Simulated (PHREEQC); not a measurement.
PHREEQC input (ion-association model, phreeqc.dat):

```
SOLUTION 1
  temp 25
  units mol/kgw
  pH 7 charge
  Cl 0.1211
  Li 0.0011
END
```

Output (species under 1e-08 mol/kgw left out):

```
Initial solution 1.

-----------------------------Solution composition------------------------------

	Elements           Molality       Moles

	Cl                1.211e-01   1.211e-01
	Li                1.100e-03   1.100e-03

----------------------------Description of solution----------------------------

                                       pH  =   1.008      Charge balance
                                       pe  =   4.000
    Specific Conductance (µS/cm,  25°C)  = 42115
                        Density (g/cm³)  =   0.99924
                               Volume (L)  =   1.00519
                        Activity of water  =   0.996
                 Ionic strength (mol/kgw)  =   1.211e-01
                       Mass of water (kg)  =   1.000e+00
                 Total alkalinity (eq/kg)  =  -1.200e-01
                       Temperature (°C)  =  25.00
                  Electrical balance (eq)  =   2.385e-17
 Percent error, 100*(Cat-|An|)/(Cat+|An|)  =   0.00
                               Iterations  =   7
                                  Total H  = 1.111324e+02
                                  Total O  = 5.550622e+01

----------------------------Distribution of species----------------------------

                                               Log       Log       Log    mole V
   Species          Molality    Activity  Molality  Activity     Gamma  cm³/mol

   H+              1.200e-01   9.811e-02    -0.921    -1.008    -0.087      0.00
   H2O             5.551e+01   9.959e-01     1.744    -0.002     0.000     18.07
Cl            1.211e-01
   Cl-             1.211e-01   9.115e-02    -0.917    -1.040    -0.123     18.37
Li            1.100e-03
   Li+             1.100e-03   8.632e-04    -2.959    -3.064    -0.105     -1.12

------------------------------Saturation indices-------------------------------

  Phase               SI** log IAP   log K(298 K,   1 atm)

  H2(g)           -10.07    -13.17   -3.10  H2
  H2O(g)           -1.50     -0.00    1.50  H2O
  O2(g)           -63.16    -66.05   -2.89  O2

**For a gas, SI = log10(fugacity). Fugacity = pressure * phi / 1 atm.
  For ideal gases, phi = 1.
```

No solid was allowed to form. Rows of some solids may be left out of the saturation table. The pe isn't typed and stays at its default of 4, so the indices of metals, sulfur and redox gases mean little.
